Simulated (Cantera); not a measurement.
An isothermal, constant-pressure homogeneous reactor starts with 0.238 % C2H4, 0.427 % O2, 99.3 % N2, equivalence ratio 1.7, at 1050 K and 1.00 atm.

Computed with Cantera and GRI-Mech 3.0 (53 species, 325 reactions). GRI-Mech 3.0 was tuned for natural gas; its chemistry of ethylene as a main component is partial and can be far from experiment.

x: mole fraction; the columns are a selection and need not sum to one.

```csv
t (s),x C2H4,x O2,x H2,x HO2,x CH2O
6.00e-5,0.00238,0.00427,1.28e-11,<1e-12,<1e-12
0.000126,0.00238,0.00427,2.70e-11,<1e-12,<1e-12
0.000266,0.00238,0.00427,5.69e-11,<1e-12,<1e-12
0.000559,0.00238,0.00427,1.20e-10,<1e-12,<1e-12
0.00118,0.00238,0.00427,2.52e-10,<1e-12,<1e-12
0.00247,0.00238,0.00427,5.30e-10,<1e-12,<1e-12
0.00521,0.00238,0.00427,1.12e-9,1.65e-12,<1e-12
0.0110,0.00238,0.00427,2.35e-9,1.25e-11,4.07e-12
0.0230,0.00238,0.00427,5.13e-9,5.08e-10,1.67e-10
0.0485,0.00182,(withheld),0.000221,7.26e-6,8.29e-5
0.102,0.000737,(withheld),0.000939,1.62e-6,3.03e-5
0.215,0.000386,(withheld),0.00118,7.16e-7,1.28e-5
0.452,0.000182,(withheld),0.00131,3.39e-7,5.34e-6
0.951,7.87e-5,(withheld),0.00135,1.64e-7,2.19e-6
2.00,3.60e-5,(withheld),0.00136,7.81e-8,9.01e-7
```

**Question.** Fill in the missing entries.

**Answer.** 
- 0.0485, x O2: 0.00364
- 0.102, x O2: 0.00191
- 0.215, x O2: 0.00122
- 0.452, x O2: 0.000754
- 0.951, x O2: 0.000438
- 2.00, x O2: 0.000238
